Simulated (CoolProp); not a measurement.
A single-stage vapour-compression cycle with R1234ze(E): evaporating at 265.15 K (dew point), condensing at 307.15 K (bubble point), superheat 10 K, subcooling 0 K, compressor efficiency 0.7, no pressure losses. Each further row changes one setting.

The numbers come from the reference Helmholtz-energy equation of state, Thol 2016 in CoolProp.

```json
[
 {"case": "as stated", "cooling COP": "3.59", "pressure ratio": "4.06", "discharge temperature (K)": "327.2", "refrigerating effect (kJ/kg)": "141", "volumetric capacity (kJ/m³)": "1180"},
 {"case": "evaporating temperature 270.15 K", "cooling COP": "4.26", "pressure ratio": "3.35", "discharge temperature (K)": "325.5", "refrigerating effect (kJ/kg)": "144", "volumetric capacity (kJ/m³)": "1450"},
 {"case": "condensing temperature 302.15 K", "cooling COP": "4.21", "pressure ratio": "3.52", "discharge temperature (K)": "321.5", "refrigerating effect (kJ/kg)": "148", "volumetric capacity (kJ/m³)": "1240"},
 {"case": "subcooling 5 K", "cooling COP": "3.77", "pressure ratio": "4.06", "discharge temperature (K)": "327.2", "refrigerating effect (kJ/kg)": "148", "volumetric capacity (kJ/m³)": "1240"},
 {"case": "superheat 20 K", "cooling COP": "3.65", "pressure ratio": "4.06", "discharge temperature (K)": "337.6", "refrigerating effect (kJ/kg)": "150", "volumetric capacity (kJ/m³)": "1200"},
 {"case": "compressor efficiency 0.6", "cooling COP": "3.08", "pressure ratio": "4.06", "discharge temperature (K)": "333.6", "refrigerating effect (kJ/kg)": "141", "volumetric capacity (kJ/m³)": "1180"}
]
```
